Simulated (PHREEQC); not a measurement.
Predominance of As at 25 °C: total As 0.0007 mol/kgw, in an inert sodium salt; pH is set by adding NaOH or an inert acid, and the ionic strength runs from 0.10 to 0.25 mol/kgw over the map. No CO2 enters from the air. The second axis is pe, inside the stability field of water, with full redox equilibrium. The run lets Arsenolite, As_native precipitate or redissolve, and no other solid.  Each point names the form that holds most of the As.

Computed with PHREEQC (ion-association model, wateq4f.dat).

**Question.** Which form predominates at each of these points? (1) pH 10, pe 3.5 (Eh 0.21 V); (2) pH 13, pe 3.5 (Eh 0.21 V); (3) pH 1, pe 0.5 (Eh 0.03 V).

**Answer.** (1) HAsO4-2; (2) AsO4-3; (3) As_native (solid).

Phases and species missing from the database can't appear, and slow reactions may keep a real system off this map.
